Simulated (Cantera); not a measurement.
Feed: 1 mol C2F6, 0.77 mol H2, at 2925 °C and 6.00 Pa.

These are equilibrium values from Cantera (NASA tables, ideal gas, pure condensed phases), not measurements of a reactor. Candidate condensed phases: C, C6H6, C7H8, C8H18; 95 gas species. The feed counts by its element totals alone. Kinetics and transport are ignored.

Base state: F 0.631, C 0.192, H 0.156, HF 0.00874, C2 0.00597, CF 0.00416, C3 0.00219, H2 1.88e-5 (mole fractions); condensed: gas only.

Q: What changes in the equilibrium state with this change: temperature from 2925 °C to 1427 °C?

A: 
```tsv
species	before	after
HF	0.00874	0.547
CF4	<1e-9	0.361
CF2	2.24e-6	0.0459
F	0.631	0.0445
C	0.192	<1e-9
H	0.156	4.37e-7
C2	0.00597	<1e-9
C3	0.00219	<1e-9
CF3	<1e-9	0.00140
C(graphite), mol	0	0.851
```
Gases not in the tables: C2F6 and larger saturated fluorocarbons.

Q: What changes in the equilibrium state with this change: C2F6 replaced by CHF3?

A: 
```tsv
species	before	after
F	0.631	0.452
H	0.156	0.382
C	0.192	0.145
HF	0.00874	0.0153
H2	1.88e-5	0.000112
C3	0.00219	0.000939
CF	0.00416	0.00224
```
